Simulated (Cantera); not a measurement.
Input: 1 mol acetone, 0.17 mol O2, 0.48 mol N2, held at 101000 Pa.

These are equilibrium values from Cantera (NASA tables, ideal gas, pure condensed phases), not measurements of a reactor. Candidate condensed phases: C, C6H6, C7H8, C8H18, H2O; 169 gas species. Ions and electrons are included (thermal ionisation). The feed counts by its element totals alone. Equilibrium is a limit: real reactors are often held back by kinetics, nucleation or transport. All values below are at 3000 K.

Base state: H2 0.480, CO 0.263, H 0.109, N2 0.0715, HCN 0.0370, C2H2 (acetylene) 0.0299, HNC 0.00699, C2H 0.00116 (mole fractions); condensed: C(graphite).

What changes in the equilibrium state with this change: acetone replaced by C2H6?


```
species              before     after
-----------------  --------  --------
H2                    0.480     0.607
H                     0.109     0.122
N2                   0.0715    0.0895
CO                    0.263    0.0834
C2H2 (acetylene)     0.0299    0.0378
HCN                  0.0370    0.0466
CH4                 1.82e-5   2.92e-5
CH3                 6.53e-5   9.30e-5
C3H3 (propargyl)    9.59e-6   1.37e-5
C4H2               0.000775  0.000981
C2H2 (vinylidene)   9.41e-5  0.000119
C(graphite), mol       1.09      1.09
```
